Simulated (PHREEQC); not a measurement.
PHREEQC input (ion-association model, wateq4f.dat):

```
SOLUTION 1
  temp 20
  units mol/kgw
  pH 7 charge
  Si 5.4e-05
  C(4) 1 CO2(g) -3.4
END
```

Output (species under 1e-08 mol/kgw left out):

```
Initial solution 1.

-----------------------------Solution composition------------------------------

	Elements           Molality       Moles

	C(4)              1.815e-05   1.815e-05  Equilibrium with CO2(g)
	Si                5.400e-05   5.400e-05

----------------------------Description of solution----------------------------

                                       pH  =   5.594      Charge balance
                                       pe  =   4.000
                        Activity of water  =   1.000
                 Ionic strength (mol/kgw)  =   2.552e-06
                       Mass of water (kg)  =   1.000e+00
                 Total alkalinity (eq/kg)  =  -1.678e-21
                       Total CO2 (mol/kg)  =   1.815e-05
                       Temperature (°C)  =  20.00
                  Electrical balance (eq)  =   1.678e-21
 Percent error, 100*(Cat-|An|)/(Cat+|An|)  =   0.00
                               Iterations  =  21
                                  Total H  = 1.110127e+02
                                  Total O  = 5.550647e+01

----------------------------Distribution of species----------------------------

                                               Log       Log       Log    mole V
   Species          Molality    Activity  Molality  Activity     Gamma  cm³/mol

   H+              2.552e-06   2.547e-06    -5.593    -5.594    -0.001      0.00
   H2O             5.551e+01   1.000e+00     1.744    -0.000     0.000     18.05
C(4)          1.815e-05
   CO2             1.560e-05   1.560e-05    -4.807    -4.807     0.000     (0)
   HCO3-           2.547e-06   2.542e-06    -5.594    -5.595    -0.001     (0)
Si            5.400e-05
   H4SiO4          5.400e-05   5.400e-05    -4.268    -4.268     0.000     (0)

------------------------------Saturation indices-------------------------------

  Phase               SI** log IAP   log K(293 K,   1 atm)

  Chalcedony       -0.66     -4.27   -3.61  SiO2
  CO2(g)           -3.40     -4.81   -1.41  CO2
  Cristobalite     -0.61     -4.27   -3.66  SiO2
  H2(g)           -19.19    -22.32   -3.13  H2
  H2O(g)           -1.64     -0.00    1.64  H2O
  O2(g)           -46.54    -49.39   -2.85  O2
  Quartz           -0.21     -4.27   -4.06  SiO2
  Silicagel        -1.19     -4.27   -3.07  SiO2
  SiO2(a)          -1.51     -4.27   -2.75  SiO2

**For a gas, SI = log10(fugacity). Fugacity = pressure * phi / 1 atm.
  For ideal gases, phi = 1.
```

This is a speciation only: nothing precipitates in the calculation. Rows of some solids may be left out of the saturation table. The pe isn't typed and stays at its default of 4, so the indices of metals, sulfur and redox gases mean little.
